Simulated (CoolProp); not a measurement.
A single-stage vapour-compression cycle with the fluid: evaporating at 291.15 K (dew point), condensing at 322.15 K (bubble point), superheat 10 K, subcooling 2 K, compressor efficiency 0.85, no pressure losses. The same conditions are run with several fluids, on thermodynamics alone (safety and materials aside).

Computed with CoolProp (reference Helmholtz-energy equation of state of each fluid (CF3OCH3 (HFE-143m): Akasaka 2012; neopentane: Lemmon 2006; R1132(E): Akasaka 2024; R1336mzz(Z): McLinden 2020; R125: Lemmon 2005; cis-2-butene: Lemmon 2005)).

| fluid | cooling COP | pressure ratio | discharge temperature (K) | refrigerating effect (kJ/kg) | volumetric capacity (kJ/m³) |
|---|---|---|---|---|---|
| CF3OCH3 (HFE-143m) | 6.77 | 2.36 | 334.6 | 151 | (withheld) |
| neopentane | 7.05 | 2.54 | 325.9 | 258 | (withheld) |
| R1132(E) | 6.15 | (withheld) | (withheld) | 181 | 7740 |
| R1336mzz(Z) | 7.15 | 3.12 | 327.4 | (withheld) | 541 |
| R125 | 5.73 | 2.17 | 335.1 | 85.2 | 5790 |
| cis-2-butene | 7.21 | (withheld) | (withheld) | (withheld) | 1400 |

Problem. Some entries are withheld; supply them.

Solution. 
- CF3OCH3 (HFE-143m), volumetric capacity (kJ/m³): 3180
- neopentane, volumetric capacity (kJ/m³): 1060
- R1132(E), pressure ratio: 2.14
- R1132(E), discharge temperature (K): 346.4
- R1336mzz(Z), refrigerating effect (kJ/kg): 144
- cis-2-butene, pressure ratio: 2.56
- cis-2-butene, discharge temperature (K): 337.8
- cis-2-butene, refrigerating effect (kJ/kg): 349
